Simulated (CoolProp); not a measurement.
A single-stage vapour-compression cycle with R1234ze(E): evaporating at 280.15 K (dew point), condensing at 326.15 K (bubble point), superheat 5 K, subcooling 2 K, compressor efficiency 0.85, no pressure losses. Each further row changes one setting.

The numbers come from the reference Helmholtz-energy equation of state, Thol 2016 in CoolProp.

```tsv
case	cooling COP	pressure ratio	discharge temperature (K)	refrigerating effect (kJ/kg)	volumetric capacity (kJ/m³)
as stated	4.00	3.87	332.5	122	1780
evaporating temperature 285.15 K	(withheld)	(withheld)	332.2	(withheld)	2160
condensing temperature 321.15 K	(withheld)	(withheld)	327.5	130	1890
subcooling 7 K	(withheld)	3.87	332.5	130	1890
superheat 15 K	4.09	3.87	(withheld)	132	1830
compressor efficiency 0.75	3.53	3.87	336.2	122	1780
```

**Question.** What belongs in the gaps?

**Answer.** 
- evaporating temperature 285.15 K, cooling COP: 4.70
- evaporating temperature 285.15 K, pressure ratio: 3.26
- evaporating temperature 285.15 K, refrigerating effect (kJ/kg): 126
- condensing temperature 321.15 K, cooling COP: 4.67
- condensing temperature 321.15 K, pressure ratio: 3.41
- subcooling 7 K, cooling COP: 4.24
- superheat 15 K, discharge temperature (K): 342.2
